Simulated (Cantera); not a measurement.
An adiabatic, constant-pressure homogeneous reactor starts with C2H4 : O2 : N2 = 1 : 1.36 : 5.13 (molar parts), at 1700 K and 760 Torr.

Model: GRI-Mech 3.0 (53 species, 325 reactions), integrated in Cantera. GRI-Mech 3.0 was tuned for natural gas; its chemistry of ethylene as a main component is partial and can be far from experiment.

One state of this run: T (K) = 2793; x C2H4 = <1e-12; x O2 = 8.42e-5; x CH3 = 3.72e-11; x HCN = 2.71e-7; x CH2O = 1.14e-8; x H2O2 = 6.87e-9. x: mole fraction; the columns are a selection and need not sum to one.

Problem. Which value of t (s) does it belong to?
(A) 2.80e-5
(B) 8.57e-5
(C) 2.00
(D) 0.000262

Solution. C, 2.00
